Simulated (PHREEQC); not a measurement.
PHREEQC input (ion-association model, phreeqc.dat):

```
SOLUTION 1
  temp 25
  units mol/kgw
  pH 7 charge
  K 0.498
  S(6) 0.184
END
```

Output (species under 1e-08 mol/kgw left out):

```
Initial solution 1.

-----------------------------Solution composition------------------------------

	Elements           Molality       Moles

	K                 4.980e-01   4.980e-01
	S(6)              1.840e-01   1.840e-01

----------------------------Description of solution----------------------------

                                       pH  =  12.910      Charge balance
                                       pe  =   4.000
    Specific Conductance (µS/cm,  25°C)  = 50959
                        Density (g/cm³)  =   1.02799
                               Volume (L)  =   1.01106
                        Activity of water  =   0.987
                 Ionic strength (mol/kgw)  =   5.504e-01
                       Mass of water (kg)  =   1.000e+00
                 Total alkalinity (eq/kg)  =   1.300e-01
                       Temperature (°C)  =  25.00
                  Electrical balance (eq)  =  -2.376e-13
 Percent error, 100*(Cat-|An|)/(Cat+|An|)  =  -0.00
                               Iterations  =  10
                                  Total H  = 1.111424e+02
                                  Total O  = 5.637222e+01

----------------------------Distribution of species----------------------------

                                               Log       Log       Log    mole V
   Species          Molality    Activity  Molality  Activity     Gamma  cm³/mol

   OH-             1.300e-01   8.123e-02    -0.886    -1.090    -0.204     -2.84
   H2O             5.551e+01   9.873e-01     1.744    -0.006     0.000     18.07
K             4.980e-01
   K+              4.322e-01   2.753e-01    -0.364    -0.560    -0.196      9.59
   KSO4-           6.580e-02   4.517e-02    -1.182    -1.345    -0.163     34.77
S(6)          1.840e-01
   SO4-2           1.182e-01   2.335e-02    -0.927    -1.632    -0.704     17.19
   KSO4-           6.580e-02   4.517e-02    -1.182    -1.345    -0.163     34.77

------------------------------Saturation indices-------------------------------

  Phase               SI** log IAP   log K(298 K,   1 atm)

  H2(g)           -33.87    -36.97   -3.10  H2
  H2O(g)           -1.51     -0.01    1.50  H2O
  O2(g)           -15.56    -18.45   -2.89  O2

**For a gas, SI = log10(fugacity). Fugacity = pressure * phi / 1 atm.
  For ideal gases, phi = 1.
```

Precipitation was switched off in this run. Rows of some solids may be left out of the saturation table. The pe isn't typed and stays at its default of 4, so the indices of metals, sulfur and redox gases mean little.
